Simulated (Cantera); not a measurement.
A closed system holds: 1 mol Si, 2.7 mol Br2, 6 mol H2, equilibrated at 15000 Pa.

Cantera equilibrium calculation (NASA polynomials, part measured and part estimated; ideal gas, pure solids and liquids). Candidate condensed phases: Br2, Si; 19 gas species. The tables' values for SiBr3, SiBr are old estimates; treat these amounts as uncertain. Rates play no part.

log p: log10 of the partial pressure in bar; nothing condenses.

| T (K) | log p H2 | log p HBr | log p SiBr4 | log p SiBr2 | log p SiBr3 | log p Br | log p SiHBr3 |
|---|---|---|---|---|---|---|---|
| 748 | -0.99 | -1.56 | -1.71 | -10.05 | -7.64 | -9.15 | -4.76 |
| 823 | -0.99 | -1.56 | -1.71 | (withheld) | -6.54 | (withheld) | (withheld) |
| 898 | -0.99 | -1.56 | -1.71 | -6.77 | -5.63 | -7.38 | -3.94 |
| 973 | -0.99 | -1.56 | -1.72 | -5.53 | -4.86 | -6.70 | -3.63 |
| 1048 | -0.99 | -1.56 | -1.72 | -4.47 | -4.22 | -6.11 | -3.38 |
| 1123 | -0.99 | -1.54 | -1.74 | -3.59 | -3.68 | -5.59 | -3.18 |
| 1198 | -1.00 | -1.51 | -1.78 | -2.91 | -3.26 | -5.11 | -3.06 |
| 1273 | -1.02 | -1.45 | -1.87 | -2.44 | -2.99 | -4.64 | -3.06 |
| 1348 | -1.05 | -1.37 | -2.04 | -2.15 | -2.85 | -4.21 | -3.17 |
| 1423 | -1.08 | -1.32 | -2.27 | -1.97 | -2.82 | -3.82 | -3.35 |
| 1498 | -1.10 | -1.28 | -2.58 | -1.87 | -2.87 | -3.49 | -3.59 |
| 1573 | -1.11 | -1.26 | (withheld) | -1.82 | -2.96 | (withheld) | (withheld) |
| 1648 | -1.12 | -1.25 | -3.29 | -1.80 | -3.08 | -2.96 | -4.13 |

Q: What belongs in the gaps?

A: 
- 1573, log p SiBr4: -2.93
- 1573, log p Br: -3.21
- 1573, log p SiHBr3: -3.86
- 823, log p SiBr2: -8.26
- 823, log p Br: -8.19
- 823, log p SiHBr3: -4.31
